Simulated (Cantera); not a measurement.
A freely propagating, adiabatic, planar premixed flame of C2H6 : O2 : N2 = 1 : 2.92 : 12.3 (molar parts), equivalence ratio 1.2, unburnt at 473 K and 0.957 atm; mixture-averaged transport, grid criteria slope 0.08 and curve 0.16, no radiation.

Cantera simulation using GRI-Mech 3.0 (53 species, 325 reactions); the numbers are that mechanism's predictions, not measurements. Burning velocities carry a grid error of a few per cent, more on coarse grids.

x: mole fraction of selected species; z is measured from the peak of heat release.

```json
[
 {"z (mm)": "-1.10", "T (K)": "473", "u (m/s)": "0.739", "x C2H6": "0.0616", "x O2": "0.180", "x C2H4": "3.49e-7", "x CH2CO": "<1e-8", "x CH3": "<1e-8", "x O": "<1e-8"},
 {"z (mm)": "-0.735", "T (K)": "475", "u (m/s)": "0.744", "x C2H6": "0.0614", "x O2": "0.179", "x C2H4": "?", "x CH2CO": "?", "x CH3": "<1e-8", "x O": "<1e-8"},
 {"z (mm)": "-0.551", "T (K)": "486", "u (m/s)": "0.763", "x C2H6": "0.0610", "x O2": "0.178", "x C2H4": "3.98e-5", "x CH2CO": "1.17e-6", "x CH3": "<1e-8", "x O": "<1e-8"},
 {"z (mm)": "-0.368", "T (K)": "?", "u (m/s)": "0.887", "x C2H6": "0.0590", "x O2": "0.171", "x C2H4": "?", "x CH2CO": "?", "x CH3": "?", "x O": "<1e-8"},
 {"z (mm)": "-0.184", "T (K)": "980", "u (m/s)": "1.60", "x C2H6": "0.0412", "x O2": "0.132", "x C2H4": "0.00414", "x CH2CO": "0.000294", "x CH3": "0.000266", "x O": "1.35e-6"},
 {"z (mm)": "-0.0919", "T (K)": "1385", "u (m/s)": "2.32", "x C2H6": "0.0177", "x O2": "0.0907", "x C2H4": "0.00659", "x CH2CO": "0.000786", "x CH3": "0.00230", "x O": "3.58e-5"},
 {"z (mm)": "0", "T (K)": "1754", "u (m/s)": "2.99", "x C2H6": "0.00126", "x O2": "0.0462", "x C2H4": "0.00301", "x CH2CO": "0.000730", "x CH3": "0.00265", "x O": "0.000442"},
 {"z (mm)": "0.0919", "T (K)": "1919", "u (m/s)": "3.27", "x C2H6": "5.69e-6", "x O2": "0.0201", "x C2H4": "0.000188", "x CH2CO": "0.000122", "x CH3": "0.000368", "x O": "0.00143"},
 {"z (mm)": "0.184", "T (K)": "1964", "u (m/s)": "3.34", "x C2H6": "<1e-8", "x O2": "0.0102", "x C2H4": "3.93e-6", "x CH2CO": "7.09e-6", "x CH3": "2.72e-5", "x O": "0.00197"},
 {"z (mm)": "0.368", "T (K)": "1998", "u (m/s)": "3.38", "x C2H6": "<1e-8", "x O2": "0.00552", "x C2H4": "<1e-8", "x CH2CO": "1.70e-8", "x CH3": "1.16e-7", "x O": "0.00191"},
 {"z (mm)": "0.735", "T (K)": "2036", "u (m/s)": "3.43", "x C2H6": "<1e-8", "x O2": "0.00393", "x C2H4": "<1e-8", "x CH2CO": "<1e-8", "x CH3": "<1e-8", "x O": "0.00150"},
 {"z (mm)": "1.47", "T (K)": "2081", "u (m/s)": "3.50", "x C2H6": "<1e-8", "x O2": "0.00273", "x C2H4": "<1e-8", "x CH2CO": "<1e-8", "x CH3": "<1e-8", "x O": "0.00100"},
 {"z (mm)": "2.94", "T (K)": "2126", "u (m/s)": "3.56", "x C2H6": "<1e-8", "x O2": "0.00158", "x C2H4": "<1e-8", "x CH2CO": "<1e-8", "x CH3": "<1e-8", "x O": "0.000549"}
]
```

Problem. Fill in the missing entries.

Solution. 
- -0.735, x C2H4: 5.02e-6
- -0.735, x CH2CO: 1.15e-7
- -0.368, T (K): 559
- -0.368, x C2H4: 0.000447
- -0.368, x CH2CO: 1.82e-5
- -0.368, x CH3: 3.68e-7
